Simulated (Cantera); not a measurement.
Gas-phase reforming

A perfectly stirred reactor is fed with 58.5 % CH4, 41.5 % H2O, at 5.92 atm; it is held at 1825 K, and followed from long to short residence time.

Cantera simulation using GRI-Mech 3.0 (53 species, 325 reactions); the numbers are that mechanism's predictions, not measurements. GRI-Mech 3.0 stops at C3 and has no aromatics, soot or wall deposition, so with more carbon than oxygen in the feed, carbon stays in small species such as C2H2 where larger ones or solid carbon would form.

```
τ (s)    x CH4   x H2O   x CH2O    x H2O2     x CH3  x C2H2
------  ------  ------  -------  --------  --------  ------
1.7     0.0344  0.0225  4.05e-7    <1e-12  0.000149  0.0367
0.77    0.0379  0.0387  4.35e-7    <1e-12  0.000166  0.0439
0.36    0.0427  0.0610  5.01e-7    <1e-12  0.000189  0.0538
0.17    0.0490  0.0898  6.38e-7    <1e-12  0.000220  0.0663
0.077   0.0582   0.127  9.25e-7  1.71e-12  0.000267  0.0818
0.036   0.0708   0.167  1.44e-6  3.08e-12  0.000331  0.0970
0.017   0.0892   0.207  2.33e-6  4.93e-12  0.000426   0.109
0.0077   0.118   0.246  3.89e-6  7.21e-12  0.000572   0.116
```
x: mole fraction; the columns are a selection and need not sum to one.
